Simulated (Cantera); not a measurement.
Source: NASA polynomial tables (part measured, part estimated), evaluated in Cantera. Values are per mole of reaction as written; species without (g) are pure solids or liquids, kept so even where they would boil at 1 bar. FeO: taken at fixed stoichiometry.

**Question.** Between 1025 and 1775 K, where is each reaction favourable under standard conditions?
- Fe3O4 ⇌ O(g) + 3 FeO

**Answer.** 
- Fe3O4 ⇌ O(g) + 3 FeO: ΔG° is 355 kJ at 1025 K and 215 kJ at 1775 K; it stays positive (K < 1). ΔH° is 617 kJ and ΔS° 226 J/K at 1775 K.
